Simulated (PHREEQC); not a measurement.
PHREEQC input (ion-association model, wateq4f.dat):

```
SOLUTION 1
  temp 34
  units mol/kgw
  pH 7 charge
  Rb 0.097
  N(5) 0.0041
  Li 0.0041
END
```

Output (species under 1e-10 mol/kgw left out):

```
Initial solution 1.

-----------------------------Solution composition------------------------------

	Elements           Molality       Moles

	Li                4.100e-03   4.100e-03
	N(5)              4.100e-03   4.100e-03
	Rb                9.700e-02   9.700e-02

----------------------------Description of solution----------------------------

                                       pH  =  12.585      Charge balance
                                       pe  =   4.000
                        Activity of water  =   0.997
                 Ionic strength (mol/kgw)  =   1.011e-01
                       Mass of water (kg)  =   1.000e+00
                 Total alkalinity (eq/kg)  =   9.700e-02
                       Temperature (°C)  =  34.00
                  Electrical balance (eq)  =  -3.519e-10
 Percent error, 100*(Cat-|An|)/(Cat+|An|)  =  -0.00
                               Iterations  =   7
                                  Total H  = 1.111094e+02
                                  Total O  = 5.561552e+01

----------------------------Distribution of species----------------------------

                                               Log       Log       Log    mole V
   Species          Molality    Activity  Molality  Activity     Gamma  cm³/mol

   OH-             9.700e-02   7.349e-02    -1.013    -1.134    -0.121     (0)
   H2O             5.551e+01   9.966e-01     1.744    -0.001     0.000     18.12
Li            4.100e-03
   Li+             4.100e-03   3.248e-03    -2.387    -2.488    -0.101     (0)
N(5)          4.100e-03
   NO3-            4.100e-03   3.072e-03    -2.387    -2.513    -0.125     (0)
Rb            9.700e-02
   Rb+             9.700e-02   7.542e-02    -1.013    -1.123    -0.109     (0)

------------------------------Saturation indices-------------------------------

  Phase               SI** log IAP   log K(307 K,   1 atm)

  H2(g)           -33.17    -36.36   -3.19  H2
  H2O(g)           -1.29     -0.00    1.28  H2O
  O2(g)           -13.90    -16.85   -2.95  O2

**For a gas, SI = log10(fugacity). Fugacity = pressure * phi / 1 atm.
  For ideal gases, phi = 1.
```

This is a speciation only: nothing precipitates in the calculation. Complexes and solids missing from the database can't appear. Rows of some solids may be left out of the saturation table. The pe isn't typed and stays at its default of 4, so the indices of metals, sulfur and redox gases mean little. Solids whose constants lack an enthalpy keep their 25 °C log K in the table.
